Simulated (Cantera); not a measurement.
Standard-state values (1 bar) from the NASA 1993 polynomials, evaluated with Cantera. Values are per mole of reaction as written; species without (g) are pure solids or liquids, kept so even where they would boil at 1 bar.

2 FeCl₃ + CH₃Cl(g) = 3 HCl(g) + 2 FeCl₂(g) + C, with ΔH° = 321.8 kJ and ΔS° = 645.9 J/K at 300 K.

### Question
How far is the shortcut ΔG° ≈ ΔH°(300 K) − T·ΔS°(300 K) from the full temperature-dependent value at 373, 473, 573, 673, 773, 873, 973, 1073 K?

### Answer
```
T (K)  shortcut (kJ)  full (kJ)  difference (kJ)  difference in log10 K       condensed phases
-----  -------------  ---------  ---------------  ---------------------  ---------------------
373             80.9       81.1             -0.2                   0.03  FeCl₃(s), C(graphite)
473             16.3       17.7             -1.4                   0.16  FeCl₃(s), C(graphite)
573            -48.3      -44.4             -3.9                   0.36  FeCl₃(s), C(graphite)
673           -112.9      -90.6            -22.3                   1.73  FeCl₃(l), C(graphite)
773           -177.5     -134.7            -42.8                   2.89  FeCl₃(l), C(graphite)
873           -242.1     -177.4            -64.7                   3.87  FeCl₃(l), C(graphite)
973           -306.7     -218.9            -87.8                   4.71  FeCl₃(l), C(graphite)
1073          -371.3     -259.3           -111.9                   5.45  FeCl₃(l), C(graphite)
```
The shortcut ignores heat capacities and the phase changes listed.
